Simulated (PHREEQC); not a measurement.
PHREEQC input (ion-association model, phreeqc.dat):

```
SOLUTION 1
  temp 25
  units mmol/kgw
  pH 7 charge
  P 23
  S(6) 0.043
  Na 0.129
  Cl 0.043
END
```

Output (species under 1e-12 mol/kgw left out):

```
Initial solution 1.

-----------------------------Solution composition------------------------------

	Elements           Molality       Moles

	Cl                4.300e-05   4.300e-05
	Na                1.290e-04   1.290e-04
	P                 2.300e-02   2.300e-02
	S(6)              4.300e-05   4.300e-05

----------------------------Description of solution----------------------------

                                       pH  =   2.029      Charge balance
                                       pe  =   4.000
    Specific Conductance (µS/cm,  25°C)  = 3651
                        Density (g/cm³)  =   0.99836
                               Volume (L)  =   1.00391
                        Activity of water  =   0.999
                 Ionic strength (mol/kgw)  =   1.040e-02
                       Mass of water (kg)  =   1.000e+00
                 Total alkalinity (eq/kg)  =  -2.300e-02
                       Temperature (°C)  =  25.00
                  Electrical balance (eq)  =  -5.150e-12
 Percent error, 100*(Cat-|An|)/(Cat+|An|)  =  -0.00
                               Iterations  =  10
                                  Total H  = 1.110814e+02
                                  Total O  = 5.559839e+01

----------------------------Distribution of species----------------------------

                                               Log       Log       Log    mole V
   Species          Molality    Activity  Molality  Activity     Gamma  cm³/mol

   H+              1.025e-02   9.347e-03    -1.989    -2.029    -0.040      0.00
   OH-             1.205e-12   1.082e-12   -11.919   -11.966    -0.047     -4.03
   H2O             5.551e+01   9.994e-01     1.744    -0.000     0.000     18.07
Cl            4.300e-05
   Cl-             4.300e-05   3.866e-05    -4.367    -4.413    -0.046     18.14
Na            1.290e-04
   Na+             1.290e-04   1.163e-04    -3.889    -3.934    -0.045     -1.38
   NaSO4-          1.101e-08   9.952e-09    -7.958    -8.002    -0.044     14.34
   NaHPO4-         1.546e-11   1.397e-11   -10.811   -10.855    -0.044     34.22
P             2.300e-02
   H3PO4           1.273e-02   1.276e-02    -1.895    -1.894     0.001     47.41
   H2PO4-          1.027e-02   9.275e-03    -1.989    -2.033    -0.044     33.28
   HPO4-2          9.287e-08   6.161e-08    -7.032    -7.210    -0.178      6.98
   NaHPO4-         1.546e-11   1.397e-11   -10.811   -10.855    -0.044     34.22
S(6)          4.300e-05
   SO4-2           2.576e-05   1.707e-05    -4.589    -4.768    -0.179     14.78
   HSO4-           1.723e-05   1.551e-05    -4.764    -4.809    -0.046     40.34
   NaSO4-          1.101e-08   9.952e-09    -7.958    -8.002    -0.044     14.34

------------------------------Saturation indices-------------------------------

  Phase               SI** log IAP   log K(298 K,   1 atm)

  H2(g)           -12.11    -15.21   -3.10  H2
  H2O(g)           -1.50     -0.00    1.50  H2O
  Halite           -9.92     -8.35    1.57  NaCl
  O2(g)           -59.07    -61.96   -2.89  O2

**For a gas, SI = log10(fugacity). Fugacity = pressure * phi / 1 atm.
  For ideal gases, phi = 1.
```

Precipitation was switched off in this run. Complexes and solids missing from the database can't appear. Rows of some solids may be left out of the saturation table. The pe isn't typed and stays at its default of 4, so the indices of metals, sulfur and redox gases mean little.
